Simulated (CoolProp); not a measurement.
The fluid at 298.15 K and 0.863 MPa expands adiabatically to 0.0853 MPa with isentropic efficiency 0.7. The same conditions are run with several fluids, on thermodynamics alone (safety and materials aside).

Computed with CoolProp (reference Helmholtz-energy equation of state of each fluid (R143a: Lemmon and Jacobsen 2000; oxygen: Schmidt 1985; ethane: Bücker 2006; R410A: Lemmon 2003; CHF3 (R23): Penoncello 2003)). Blends and air are pseudo-pure fits.

```tsv
fluid	work (kJ/kg)	final temperature (K)	final density (kg/m³)
R143a	37.4	238.8	3.73
oxygen	91.2	196.4	1.68
ethane	104	224.1	1.40
R410A	42.5	225.8	3.41
CHF3 (R23)	44.5	222.3	3.29
```
